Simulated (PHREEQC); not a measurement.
A made-up water analysis in mg/kgw, 50 °C, pH 6.44, pe 11.2:

```
constituent         mg/kgw
------------------  ------
Na                    2290
K                      311
Ca                    12.8
Mg                    97.5
Cl                    3920
S(6) as SO4            165
Alkalinity as HCO3    12.1
Ba                    2.75
Sr                    60.5
```

Valence states are taken as typed.

All values are PHREEQC results (ion-association model, wateq4f.dat), not measurements.

Precipitation was switched off in this run.

Problem. Predict the charge-balance error.

Solution. charge-balance error 1.5 %.

Problem. In which forms is Mg present?

Solution. Mg+2 94 %, MgSO4 5.7 % of the Mg.

Saturation is exceeded, for instance for Barite; the values hold only as long as no solid forms. Away from 25 °C the constants follow the database's enthalpies or fits; those with neither stay at their 25 °C values.
